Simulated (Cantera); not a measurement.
Input (Python, Cantera) and output of one run.

```python
import numpy as np
import cantera as ct

gas_names = [...]  # 151 gases of nasa_gas.yaml made of C, H, N, O, Si
cond_names = """
    C(gr) C6H6(L) C7H8(L) C8H18(L),n-octa H2O(s) H2O(L) Si(cr) Si(L) SiC(b) SiO2(Lqz) SiO2(hqz) SiO2(L)
    Si2N2O(s) Si3N4(a)
""".split()


# ... load() reads the species with a 1 bar reference pressure and builds the phases ...
atoms = {
    'SiC': {'Si': 1, 'C': 1},
    'N2O': {'N': 2, 'O': 1},
    'H2': {'H': 2},
}
top_T = {'C(gr)': 4500, 'SiC(b)': 3050, 'Si2N2O(s)': 2100, 'Si3N4(a)': 2400}  # K; cautious upper limits of use, not melting points


# ... equilibrate(T, P, feed) seeds the gas with the atoms and calls Mixture.equilibrate('TP', solver="vcs", rtol=1e-11, max_steps=5000) ...
results = []
P = 2.4  # Pa
for T in [1548, 1573, 1598, 1623, 1648, 1673, 1698, 1723, 1748, 1773, 1798]:
    for m in [62, 120, 180, 240, 300, 360, 420, 480, 540, 600, 660, 720]:
        feed = {'SiC': 1, 'N2O': 0.075, 'H2': m}  # mol
        mix = equilibrate(T, P, feed)
        results.append((T, P, feed, dict(zip(mix.species_names, mix.species_moles))))

for T, P, feed, n in results:
    print(f"{T:7g} {feed['H2']:10.4g}  " + (" + ".join(c for c in cond_names if n.get(c, 0) > 1e-12) or "gas only"))
```

It prints:

```
   1548         62  SiC(b)
   1548        120  SiC(b)
   1548        180  SiC(b)
   1548        240  SiC(b)
   1548        300  SiC(b)
   1548        360  SiC(b)
   1548        420  SiC(b)
   1548        480  SiC(b)
   1548        540  SiC(b)
   1548        600  SiC(b)
   1548        660  SiC(b)
   1548        720  SiC(b)
   1573         62  SiC(b)
   1573        120  SiC(b)
   1573        180  SiC(b)
   1573        240  SiC(b)
   1573        300  SiC(b)
   1573        360  SiC(b)
   1573        420  SiC(b)
   1573        480  SiC(b)
   1573        540  SiC(b)
   1573        600  SiC(b)
   1573        660  SiC(b)
   1573        720  SiC(b)
   1598         62  SiC(b)
   1598        120  SiC(b)
   1598        180  SiC(b)
   1598        240  SiC(b)
   1598        300  SiC(b)
   1598        360  SiC(b)
   1598        420  SiC(b)
   1598        480  SiC(b)
   1598        540  SiC(b)
   1598        600  SiC(b)
   1598        660  SiC(b)
   1598        720  SiC(b)
   1623         62  SiC(b)
   1623        120  SiC(b)
   1623        180  SiC(b)
   1623        240  SiC(b)
   1623        300  SiC(b)
   1623        360  SiC(b)
   1623        420  SiC(b)
   1623        480  SiC(b)
   1623        540  SiC(b)
   1623        600  SiC(b)
   1623        660  SiC(b)
   1623        720  SiC(b)
   1648         62  SiC(b)
   1648        120  SiC(b)
   1648        180  SiC(b)
   1648        240  SiC(b)
   1648        300  SiC(b)
   1648        360  SiC(b)
   1648        420  SiC(b)
   1648        480  SiC(b)
   1648        540  SiC(b)
   1648        600  SiC(b)
   1648        660  SiC(b)
   1648        720  SiC(b)
   1673         62  SiC(b)
   1673        120  SiC(b)
   1673        180  SiC(b)
   1673        240  SiC(b)
   1673        300  SiC(b)
   1673        360  SiC(b)
   1673        420  SiC(b)
   1673        480  SiC(b)
   1673        540  SiC(b)
   1673        600  SiC(b)
   1673        660  SiC(b)
   1673        720  SiC(b)
   1698         62  SiC(b)
   1698        120  SiC(b)
   1698        180  SiC(b)
   1698        240  SiC(b)
   1698        300  SiC(b)
   1698        360  C(gr) + SiC(b)
   1698        420  C(gr) + SiC(b)
   1698        480  C(gr) + SiC(b)
   1698        540  C(gr) + SiC(b)
   1698        600  C(gr) + SiC(b)
   1698        660  C(gr) + SiC(b)
   1698        720  C(gr) + SiC(b)
   1723         62  SiC(b)
   1723        120  SiC(b)
   1723        180  C(gr) + SiC(b)
   1723        240  C(gr) + SiC(b)
   1723        300  C(gr) + SiC(b)
   1723        360  C(gr) + SiC(b)
   1723        420  C(gr) + SiC(b)
   1723        480  C(gr) + SiC(b)
   1723        540  C(gr) + SiC(b)
   1723        600  C(gr) + SiC(b)
   1723        660  C(gr) + SiC(b)
   1723        720  C(gr) + SiC(b)
   1748         62  SiC(b)
   1748        120  C(gr) + SiC(b)
   1748        180  C(gr) + SiC(b)
   1748        240  C(gr) + SiC(b)
   1748        300  C(gr) + SiC(b)
   1748        360  C(gr) + SiC(b)
   1748        420  C(gr) + SiC(b)
   1748        480  C(gr) + SiC(b)
   1748        540  C(gr) + SiC(b)
   1748        600  C(gr) + SiC(b)
   1748        660  C(gr) + SiC(b)
   1748        720  C(gr) + SiC(b)
   1773         62  C(gr) + SiC(b)
   1773        120  C(gr) + SiC(b)
   1773        180  C(gr) + SiC(b)
   1773        240  C(gr) + SiC(b)
   1773        300  C(gr) + SiC(b)
   1773        360  C(gr) + SiC(b)
   1773        420  C(gr) + SiC(b)
   1773        480  C(gr) + SiC(b)
   1773        540  C(gr)
   1773        600  C(gr)
   1773        660  C(gr)
   1773        720  C(gr)
   1798         62  C(gr) + SiC(b)
   1798        120  C(gr) + SiC(b)
   1798        180  C(gr) + SiC(b)
   1798        240  C(gr) + SiC(b)
   1798        300  C(gr) + SiC(b)
   1798        360  C(gr)
   1798        420  C(gr)
   1798        480  C(gr)
   1798        540  C(gr)
   1798        600  C(gr)
   1798        660  C(gr)
   1798        720  C(gr)
```

Equilibrium computed with Cantera from the NASA thermochemical tables; the gas is ideal and each condensed phase is pure.
